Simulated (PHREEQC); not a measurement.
# Sulfide liquor: speciation

Make-up at 25 °C: 0.0018 mol/kgw NH4HS and 1.5e-05 mol/kgw NaAsO2. It is in equilibrium with CO2 at log p = 0 (atm). Otherwise closed; pH follows from the charge balance.

All values are PHREEQC results (ion-association model, wateq4f.dat), not measurements.

Each row changes one thing in this solution. This is a speciation only: nothing precipitates in the calculation.

```csv
case,pH,ionic strength (mol/kgw),HCO3- (mol/kgw),NaHCO3 (mol/kgw),CO3-2 (mol/kgw),H3AsO3 (mol/kgw),SI of Nahcolite (NaHCO3),SI of Arsenolite (As2O3)
as made,5.05,0.00182,0.00179,1.37e-8,1.08e-8,2.73e-9,-7.07,-15.75
NH4HS left out,3.94,0.000132,0.000132,1.09e-9,5.58e-11,1.50e-5,-8.17,-8.27
temperature from 25 to 5 °C,4.95,0.00183,0.00180,1.39e-8,5.08e-9,1.40e-8,-6.86,-13.95
NaAsO2 from 1.5e-05 to 1.5e-06 mol/kgw,5.05,0.00181,0.00178,1.37e-9,1.08e-8,2.82e-10,-8.07,-17.72
diluted 100-fold with water,3.94,0.000134,0.000134,1.10e-11,5.72e-11,1.44e-7,-10.16,-12.30
diluted 10-fold with water,4.20,0.000246,0.000244,1.99e-10,1.91e-10,1.78e-7,-8.90,-12.12
NH4HS replaced by (NH4)2HPO4 at the same molality,5.05,0.00364,0.00181,1.34e-8,1.16e-8,1.50e-5,-7.07,-8.27
```

Some of these states are supersaturated (in Orpiment (slow to form), As2S3(am), for instance). At this temperature some constants are extrapolated from 25 °C, and those without enthalpy data are left unchanged. The polysulfide entries of wateq4f.dat were taken out for this run.
